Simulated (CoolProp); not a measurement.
The fluid at 403.43 K and 5.34 MPa is throttled through a valve to 2.26 MPa with no heat exchange. The same conditions are run with several fluids, on thermodynamics alone (safety and materials aside).

Computed with CoolProp (reference Helmholtz-energy equation of state of each fluid (dodecamethylcyclohexasiloxane (D6): Colonna 2008; acetone: Lemmon 2006; n-undecane: Aleksandrov 2011; n-perfluoropentane: Gao 2022; octamethyltrisiloxane (MDM): Thol 2017)).

| fluid | temperature change (K) | final density (kg/m³) |
|---|---|---|
| dodecamethylcyclohexasiloxane (D6) | +1.0 | 859 |
| acetone | +0.2 | [?] |
| n-undecane | +1.0 | 658 |
| n-perfluoropentane | [?] | [?] |
| octamethyltrisiloxane (MDM) | +0.8 | [?] |

### Question
Some entries are withheld; supply them.

### Answer

- acetone, final density (kg/m³): 655
- n-perfluoropentane, temperature change (K): -2.0
- n-perfluoropentane, final density (kg/m³): 1160
- octamethyltrisiloxane (MDM), final density (kg/m³): 709
